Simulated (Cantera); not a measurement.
Standard-state values (1 bar) from the NASA 1993 polynomials, evaluated with Cantera. Values are per mole of reaction as written; species without (g) are pure solids or liquids, kept so even where they would boil at 1 bar.

2 Si2N2O ⇌ O2(g) + 2 N2(g) + 4 Si

```json
[
 {"T (K)": "1223", "ΔH° (kJ)": "1875.0", "ΔS° (J/K)": "549.8", "ΔG° (kJ)": "1202.6", "log10 K": "-51.36"},
 {"T (K)": "1273", "ΔH° (kJ)": "1873.4", "ΔS° (J/K)": "548.5", "ΔG° (kJ)": "1175.2", "log10 K": "-48.22"},
 {"T (K)": "1323", "ΔH° (kJ)": "[?]", "ΔS° (J/K)": "[?]", "ΔG° (kJ)": "[?]", "log10 K": "[?]"},
 {"T (K)": "1373", "ΔH° (kJ)": "[?]", "ΔS° (J/K)": "[?]", "ΔG° (kJ)": "[?]", "log10 K": "[?]"},
 {"T (K)": "1423", "ΔH° (kJ)": "1868.3", "ΔS° (J/K)": "544.7", "ΔG° (kJ)": "1093.2", "log10 K": "-40.13"},
 {"T (K)": "1473", "ΔH° (kJ)": "1866.6", "ΔS° (J/K)": "543.5", "ΔG° (kJ)": "1066.0", "log10 K": "-37.80"},
 {"T (K)": "1523", "ΔH° (kJ)": "[?]", "ΔS° (J/K)": "[?]", "ΔG° (kJ)": "[?]", "log10 K": "[?]"},
 {"T (K)": "1573", "ΔH° (kJ)": "1863.1", "ΔS° (J/K)": "541.2", "ΔG° (kJ)": "1011.8", "log10 K": "-33.60"}
]
```

### Question
Complete the blanks.

### Answer

- 1323, ΔH° (kJ): 1871.7
- 1323, ΔS° (J/K): 547.2
- 1323, ΔG° (kJ): 1147.8
- 1323, log10 K: -45.32
- 1373, ΔH° (kJ): 1870.0
- 1373, ΔS° (J/K): 545.9
- 1373, ΔG° (kJ): 1120.5
- 1373, log10 K: -42.63
- 1523, ΔH° (kJ): 1864.9
- 1523, ΔS° (J/K): 542.4
- 1523, ΔG° (kJ): 1038.8
- 1523, log10 K: -35.63
